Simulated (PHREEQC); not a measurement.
PHREEQC input (ion-association model, phreeqc.dat):

```
SOLUTION 1
  temp 63
  units mmol/kgw
  pH 7 charge
  Cl 22
  Na 22
  N(-3) 8.3
END
```

Output:

```
Initial solution 1.

-----------------------------Solution composition------------------------------

	Elements           Molality       Moles

	Cl                2.200e-02   2.200e-02
	N(-3)             8.300e-03   8.300e-03
	Na                2.200e-02   2.200e-02

----------------------------Description of solution----------------------------

                                       pH  =   9.531      Charge balance
                                       pe  =   4.000
    Specific Conductance (µS/cm,  63°C)  = 5199
                        Density (g/cm³)  =   0.98245
                               Volume (L)  =   1.01932
                        Activity of water  =   0.999
                 Ionic strength (mol/kgw)  =   2.245e-02
                       Mass of water (kg)  =   1.000e+00
                 Total alkalinity (eq/kg)  =   8.300e-03
                       Temperature (°C)  =  63.00
                  Electrical balance (eq)  =   2.436e-15
 Percent error, 100*(Cat-|An|)/(Cat+|An|)  =   0.00
                               Iterations  =   8
                                  Total H  = 1.110382e+02
                                  Total O  = 5.550667e+01

----------------------------Distribution of species----------------------------

                                               Log       Log       Log    mole V
   Species          Molality    Activity  Molality  Activity     Gamma  cm³/mol

   OH-             4.516e-04   3.843e-04    -3.345    -3.415    -0.070     -3.84
   H+              3.355e-10   2.944e-10    -9.474    -9.531    -0.057      0.00
   H2O             5.551e+01   9.991e-01     1.744    -0.000     0.000     18.35
Cl            2.200e-02
   Cl-             2.200e-02   1.876e-02    -1.658    -1.727    -0.069     18.14
H(0)          8.730e-31
   H2              4.365e-31   4.388e-31   -30.360   -30.358     0.002     28.58
N(-3)         8.300e-03
   NH3             7.848e-03   7.889e-03    -2.105    -2.103     0.002     24.76
   NH4+            4.516e-04   3.816e-04    -3.345    -3.418    -0.073     18.34
Na            2.200e-02
   Na+             2.200e-02   1.888e-02    -1.658    -1.724    -0.066     -0.05
   NaOH            7.218e-16   7.255e-16   -15.142   -15.139     0.002     (0)
O(0)          3.241e-21
   O2              1.621e-21   1.629e-21   -20.790   -20.788     0.002     32.51

------------------------------Saturation indices-------------------------------

  Phase               SI** log IAP   log K(336 K,   1 atm)

  H2(g)           -27.22    -30.36   -3.14  H2
  H2O(g)           -0.65     -0.00    0.65  H2O
  Halite           -5.05     -3.45    1.60  NaCl
  NH3(g)           -3.21     -2.10    1.11  NH3
  O2(g)           -17.72    -20.79   -3.07  O2

**For a gas, SI = log10(fugacity). Fugacity = pressure * phi / 1 atm.
  For ideal gases, phi = 1.
```

No solid was allowed to form. Away from 25 °C the constants follow the database's enthalpies or fits; those with neither stay at their 25 °C values. Rows of some solids may be left out of the saturation table. The pe isn't typed and stays at its default of 4, so the indices of metals, sulfur and redox gases mean little. Solids whose constants lack an enthalpy keep their 25 °C log K in the table.
